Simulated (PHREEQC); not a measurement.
PHREEQC input (ion-association model, wateq4f.dat):

```
SOLUTION 1
  temp 25
  units mol/kgw
  pH 7 charge
  Cl 1.40176
  Ni 0.00088
END
```

Output (species under 1e-10 mol/kgw left out):

```
Initial solution 1.

-----------------------------Solution composition------------------------------

	Elements           Molality       Moles

	Cl                1.402e+00   1.402e+00
	Ni                8.800e-04   8.800e-04

----------------------------Description of solution----------------------------

                                       pH  =  -0.012      Charge balance
                                       pe  =   4.000
                        Activity of water  =   0.952
                 Ionic strength (mol/kgw)  =   1.401e+00
                       Mass of water (kg)  =   1.000e+00
                 Total alkalinity (eq/kg)  =  -1.400e+00
                       Temperature (°C)  =  25.00
                  Electrical balance (eq)  =   4.346e-09
 Percent error, 100*(Cat-|An|)/(Cat+|An|)  =   0.00
                               Iterations  =  10
                                  Total H  = 1.124124e+02
                                  Total O  = 5.550622e+01

----------------------------Distribution of species----------------------------

                                               Log       Log       Log    mole V
   Species          Molality    Activity  Molality  Activity     Gamma  cm³/mol

   H+              1.400e+00   1.028e+00     0.146     0.012    -0.134      0.00
   H2O             5.551e+01   9.524e-01     1.744    -0.021     0.000     18.07
Cl            1.402e+00
   Cl-             1.401e+00   8.159e-01     0.146    -0.088    -0.235     (0)
   NiCl2           4.534e-04   6.260e-04    -3.343    -3.203     0.140     (0)
   NiCl+           2.438e-04   2.113e-04    -3.613    -3.675    -0.062     (0)
Ni            8.800e-04
   NiCl2           4.534e-04   6.260e-04    -3.343    -3.203     0.140     (0)
   NiCl+           2.438e-04   2.113e-04    -3.613    -3.675    -0.062     (0)
   Ni+2            1.827e-04   1.031e-04    -3.738    -3.987    -0.248     (0)

------------------------------Saturation indices-------------------------------

  Phase               SI** log IAP   log K(298 K,   1 atm)

  Bunsenite       -16.48     -4.03   12.45  NiO
  H2(g)            -7.98    -11.13   -3.15  H2
  H2O(g)           -1.53     -0.02    1.51  H2O
  Ni(OH)2         -14.85     -4.05   10.80  Ni(OH)2
  O2(g)           -67.28    -70.17   -2.89  O2

**For a gas, SI = log10(fugacity). Fugacity = pressure * phi / 1 atm.
  For ideal gases, phi = 1.
```

Precipitation was switched off in this run. Ionic strength above about 0.7 mol/kgw puts this run outside the model's range. Species that the database lacks are ignored. Rows of some solids may be left out of the saturation table. The pe isn't typed and stays at its default of 4, so the indices of metals, sulfur and redox gases mean little.
